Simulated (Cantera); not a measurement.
Standard-state values (1 bar) from the NASA 1993 polynomials, evaluated with Cantera. Values are per mole of reaction as written; species without (g) are pure solids or liquids, kept so even where they would boil at 1 bar.

Cs + H2O(g) ⇌ CsOH + H(g)

```json
[
 {"T (K)": "300", "ΔH° (kJ)": "…", "ΔS° (J/K)": "…", "ΔG° (kJ)": "…", "log10 K": "…", "condensed phases": "Cs(s), CsOH(s)"},
 {"T (K)": "848", "ΔH° (kJ)": "71.4", "ΔS° (J/K)": "-10.3", "ΔG° (kJ)": "80.1", "log10 K": "-4.94", "condensed phases": "Cs(l), CsOH(l)"},
 {"T (K)": "873", "ΔH° (kJ)": "72.2", "ΔS° (J/K)": "-9.3", "ΔG° (kJ)": "80.4", "log10 K": "-4.81", "condensed phases": "Cs(l), CsOH(l)"},
 {"T (K)": "898", "ΔH° (kJ)": "73.1", "ΔS° (J/K)": "-8.4", "ΔG° (kJ)": "80.6", "log10 K": "-4.69", "condensed phases": "Cs(l), CsOH(l)"},
 {"T (K)": "923", "ΔH° (kJ)": "73.9", "ΔS° (J/K)": "-7.5", "ΔG° (kJ)": "80.8", "log10 K": "-4.57", "condensed phases": "Cs(l), CsOH(l)"},
 {"T (K)": "948", "ΔH° (kJ)": "74.7", "ΔS° (J/K)": "-6.6", "ΔG° (kJ)": "81.0", "log10 K": "-4.46", "condensed phases": "Cs(l), CsOH(l)"},
 {"T (K)": "973", "ΔH° (kJ)": "…", "ΔS° (J/K)": "…", "ΔG° (kJ)": "…", "log10 K": "…", "condensed phases": "Cs(l), CsOH(l)"},
 {"T (K)": "998", "ΔH° (kJ)": "76.3", "ΔS° (J/K)": "-5.0", "ΔG° (kJ)": "81.3", "log10 K": "-4.25", "condensed phases": "Cs(l), CsOH(l)"},
 {"T (K)": "1023", "ΔH° (kJ)": "77.1", "ΔS° (J/K)": "-4.2", "ΔG° (kJ)": "81.4", "log10 K": "-4.16", "condensed phases": "Cs(l), CsOH(l)"},
 {"T (K)": "1048", "ΔH° (kJ)": "…", "ΔS° (J/K)": "…", "ΔG° (kJ)": "…", "log10 K": "…", "condensed phases": "Cs(l), CsOH(l)"}
]
```

**Question.** Some entries are withheld; supply them.

**Answer.** 
- 300, ΔH° (kJ): 43.1
- 300, ΔS° (J/K): -60.5
- 300, ΔG° (kJ): 61.3
- 300, log10 K: -10.67
- 973, ΔH° (kJ): 75.5
- 973, ΔS° (J/K): -5.8
- 973, ΔG° (kJ): 81.1
- 973, log10 K: -4.36
- 1048, ΔH° (kJ): 77.8
- 1048, ΔS° (J/K): -3.5
- 1048, ΔG° (kJ): 81.5
- 1048, log10 K: -4.06
